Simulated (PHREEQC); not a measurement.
PHREEQC input (ion-association model, wateq4f.dat):

```
SOLUTION 1
  temp 25
  units mol/kgw
  pH 7 charge
  S(6) 0.027
  Zn 0.027
  Cl 0.000126
  Mg 6.3e-05
END
```

Output (species under 1e-08 mol/kgw left out):

```
Initial solution 1.

-----------------------------Solution composition------------------------------

	Elements           Molality       Moles

	Cl                1.260e-04   1.260e-04
	Mg                6.300e-05   6.300e-05
	S(6)              2.700e-02   2.700e-02
	Zn                2.700e-02   2.700e-02

----------------------------Description of solution----------------------------

                                       pH  =   5.649      Charge balance
                                       pe  =   4.000
                        Activity of water  =   0.999
                 Ionic strength (mol/kgw)  =   6.246e-02
                       Mass of water (kg)  =   1.000e+00
                 Total alkalinity (eq/kg)  =   2.512e-17
                       Temperature (°C)  =  25.00
                  Electrical balance (eq)  =  -3.352e-14
 Percent error, 100*(Cat-|An|)/(Cat+|An|)  =  -0.00
                               Iterations  =   9
                                  Total H  = 1.110124e+02
                                  Total O  = 5.561422e+01

----------------------------Distribution of species----------------------------

                                               Log       Log       Log    mole V
   Species          Molality    Activity  Molality  Activity     Gamma  cm³/mol

   H+              2.658e-06   2.245e-06    -5.575    -5.649    -0.073      0.00
   H2O             5.551e+01   9.993e-01     1.744    -0.000     0.000     18.07
Cl            1.260e-04
   Cl-             1.236e-04   9.864e-05    -3.908    -4.006    -0.098     (0)
   ZnCl+           2.351e-06   1.885e-06    -5.629    -5.725    -0.096     (0)
   ZnOHCl          1.017e-08   1.032e-08    -7.993    -7.986     0.006     (0)
Mg            6.300e-05
   Mg+2            3.801e-05   1.742e-05    -4.420    -4.759    -0.339     (0)
   MgSO4           2.499e-05   2.535e-05    -4.602    -4.596     0.006     (0)
S(6)          2.700e-02
   SO4-2           1.435e-02   6.207e-03    -1.843    -2.207    -0.364     (0)
   ZnSO4           1.018e-02   1.033e-02    -1.992    -1.986     0.006     (0)
   Zn(SO4)2-2      1.221e-03   5.211e-04    -2.913    -3.283    -0.370     (0)
   MgSO4           2.499e-05   2.535e-05    -4.602    -4.596     0.006     (0)
   HSO4-           1.679e-06   1.355e-06    -5.775    -5.868    -0.093     (0)
Zn            2.700e-02
   Zn+2            1.559e-02   7.100e-03    -1.807    -2.149    -0.342     (0)
   ZnSO4           1.018e-02   1.033e-02    -1.992    -1.986     0.006     (0)
   Zn(SO4)2-2      1.221e-03   5.211e-04    -2.913    -3.283    -0.370     (0)
   ZnOH+           4.286e-06   3.465e-06    -5.368    -5.460    -0.092     (0)
   ZnCl+           2.351e-06   1.885e-06    -5.629    -5.725    -0.096     (0)
   Zn(OH)2         1.745e-08   1.770e-08    -7.758    -7.752     0.006     (0)
   ZnOHCl          1.017e-08   1.032e-08    -7.993    -7.986     0.006     (0)

------------------------------Saturation indices-------------------------------

  Phase               SI** log IAP   log K(298 K,   1 atm)

  Bianchite        -2.59     -4.36   -1.76  ZnSO4:6H2O
  Brucite         -10.30      6.54   16.84  Mg(OH)2
  Epsomite         -4.83     -6.97   -2.14  MgSO4:7H2O
  Goslarite        -2.40     -4.36   -1.96  ZnSO4:7H2O
  H2(g)           -19.30    -22.45   -3.15  H2
  H2O(g)           -1.51     -0.00    1.51  H2O
  O2(g)           -44.59    -47.49   -2.89  O2
  Zincite(c)       -1.99      9.15   11.14  ZnO
  Zincosite        -7.37     -4.36    3.01  ZnSO4
  Zn(OH)2-a        -3.30      9.15   12.45  Zn(OH)2
  Zn(OH)2-b        -2.60      9.15   11.75  Zn(OH)2
  Zn(OH)2-c        -3.05      9.15   12.20  Zn(OH)2
  Zn(OH)2-e        -2.35      9.15   11.50  Zn(OH)2
  Zn(OH)2-g        -2.56      9.15   11.71  Zn(OH)2
  Zn2(OH)2SO4      -2.71      4.79    7.50  Zn2(OH)2SO4
  Zn2(OH)3Cl       -6.56      8.64   15.20  Zn2(OH)3Cl
  Zn3O(SO4)2      -18.58      0.44   19.02  ZnO:2ZnSO4
  Zn4(OH)6SO4      -5.31     23.09   28.40  Zn4(OH)6SO4
  Zn5(OH)8Cl2     -12.07     26.43   38.50  Zn5(OH)8Cl2
  ZnCl2           -17.19    -10.16    7.03  ZnCl2
  ZnMetal         -35.91    -10.15   25.76  Zn
  ZnO(a)           -2.16      9.15   11.31  ZnO
  ZnSO4:H2O        -3.79     -4.36   -0.57  ZnSO4:H2O

**For a gas, SI = log10(fugacity). Fugacity = pressure * phi / 1 atm.
  For ideal gases, phi = 1.
```

Precipitation was switched off in this run. Rows of some solids may be left out of the saturation table. The pe isn't typed and stays at its default of 4, so the indices of metals, sulfur and redox gases mean little.
